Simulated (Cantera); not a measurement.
Charge: 1 mol SiC, 0.11 mol CO2, 35 mol N2, held at 0.0133 bar.

Equilibrium computed with Cantera from the NASA thermochemical tables; the gas is ideal and each condensed phase is pure. Candidate condensed phases: C, Si, SiC, SiO2, Si2N2O, Si3N4; 34 gas species. Mutual solubility and eutectic melting of coexisting phases are not modelled. The numbers say what is thermodynamically allowed, not how fast it happens.

Question: At 1352 °C, list the 3 most abundant gas species with their mole fractions, and the condensed phases.

Answer: N2 0.994, CO 0.00503, SiO 0.000548. Condensed: SiC(s) + Si2N2O(s).
